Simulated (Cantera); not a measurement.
What does this Cantera script print?

```python
import numpy as np
import cantera as ct

gas_names = """
    CrO3 N O2
""".split()
cond_names = """
    CrN(s)
""".split()


# ... load() reads the species with a 1 bar reference pressure and builds the phases ...
species = {s.name: s for s in load("nasa_gas.yaml", gas_names) + load("nasa_condensed.yaml", cond_names)}
# Each term lists the table entries of one substance; the one whose range holds T is used.
reactions = {
    '2 CrO3(g) + 2 N(g) = 2 CrN + 3 O2(g)':
        [(-2, ['CrO3']), (-2, ['N']), (2, ['CrN(s)']), (3, ['O2'])],
}


def pick(names, T):
    return next(species[n] for n in names if species[n].thermo.min_temp <= T <= species[n].thermo.max_temp)


results = []
for label, terms in reactions.items():
    print(label)
    print("     T/K   dH/kJ  dS/(J/K)   dG/kJ   log10 K")
    for T in [448, 598, 748, 898, 1048, 1198, 1348, 1498, 1648, 1798]:
        used = [(nu, pick(names, T)) for nu, names in terms]
        dH = sum(nu * s.thermo.h(T) for nu, s in used) / 1e6
        dS = sum(nu * s.thermo.s(T) for nu, s in used) / 1e3
        dG = dH - T * dS / 1e3
        logK = -dG * 1e6 / (ct.gas_constant * T * np.log(10))
        results.append((label, T, dH, dS, dG, logK, [s.name for _, s in used]))
        print(f"{T:8g} {dH:8.1f} {dS:8.1f} {dG:8.1f} {logK:8.2f}")
```

Result:

```
2 CrO3(g) + 2 N(g) = 2 CrN + 3 O2(g)
     T/K   dH/kJ  dS/(J/K)   dG/kJ   log10 K
     448   -590.5   -139.0   -528.3    61.60
     598   -588.8   -135.5   -507.7    44.35
     748   -587.4   -133.4   -487.6    34.05
     898   -585.9   -131.6   -467.7    27.21
    1048   -584.2   -129.8   -448.1    22.33
    1198   -582.2   -128.1   -428.8    18.69
    1348   -580.0   -126.3   -409.7    15.87
    1498   -577.4   -124.5   -390.9    13.63
    1648   -574.4   -122.6   -372.3    11.80
    1798   -571.1   -120.7   -354.1    10.29
```

Cantera with NASA thermochemical tables; ideal gases at 1 bar, condensed phases pure. Condensed species are held in their standard states even where they would react or evaporate.
